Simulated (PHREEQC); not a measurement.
A made-up water analysis in mg/L, 15 °C, pH 3.42, pe 11.3:

```csv
constituent,mg/L
Na,30.8
K,78.8
Ca,124
Mg,23.5
Cl,98.1
S(6) as SO4,472
Fe(3),4.29
Sr,2.47
```

Cl is adjusted to close the charge balance.
Valence states are taken as typed.

All values are PHREEQC results (ion-association model, phreeqc.dat), not measurements.

Each row changes one thing in this solution. No solid was allowed to form.

| case | ionic strength (mol/kgw) | SO4-2 (mol/kgw) | Ca+2 (mol/kgw) | Mg+2 (mol/kgw) | CaSO4 (mol/kgw) | MgSO4 (mol/kgw) | SI of Gypsum (CaSO4:2H2O) | SI of Celestite (SrSO4) |
|---|---|---|---|---|---|---|---|---|
| as made | 0.0177 | 0.00395 | 0.00250 | 0.000767 | 0.000593 | 0.000200 | -0.86 | -0.88 |
| temperature from 15 to 25 °C at the same typed pH | 0.0174 | 0.00387 | 0.00248 | 0.000727 | 0.000617 | 0.000241 | -0.88 | ? |
| Fe(3) from 4.29 to 2.15 mg/L | 0.0176 | 0.00397 | 0.00250 | 0.000766 | ? | 0.000201 | -0.86 | -0.88 |
| Sr from 2.47 to 1.24 mg/L | 0.0177 | 0.00395 | 0.00250 | 0.000767 | 0.000594 | 0.000201 | -0.86 | -1.18 |
| all concentrations times 3 at the same typed pH | 0.0474 | 0.0106 | 0.00665 | 0.00201 | 0.00265 | 0.000894 | -0.21 | ? |

Problem. Some entries are withheld; supply them.

Solution. 
- temperature from 15 to 25 °C at the same typed pH, SI of Celestite (SrSO4): -0.85
- Fe(3) from 4.29 to 2.15 mg/L, CaSO4 (mol/kgw): 0.000596
- all concentrations times 3 at the same typed pH, SI of Celestite (SrSO4): -0.23

Some of these states are supersaturated (in Jarosite-K, Hematite (slow to form), for instance).
